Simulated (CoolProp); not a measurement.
CHF3 (R23) at 298.15 K and 3.49 MPa is throttled through a valve to 1.09 MPa with no heat exchange. Each further row changes one setting.

The numbers come from the reference Helmholtz-energy equation of state, Penoncello 2003 in CoolProp.

```
case                       temperature change (K)  final density (kg/m³)
-------------------------  ----------------------  ---------------------
as stated                              (withheld)                   42.0
outlet pressure 0.327 MPa              (withheld)             (withheld)
outlet pressure 1.42 MPa               (withheld)             (withheld)
```

Some entries are withheld; supply them.


- as stated, temperature change (K): -39.6
- outlet pressure 0.327 MPa, temperature change (K): -57.1
- outlet pressure 0.327 MPa, final density (kg/m³): 12.1
- outlet pressure 1.42 MPa, temperature change (K): -33.0
- outlet pressure 1.42 MPa, final density (kg/m³): 55.7
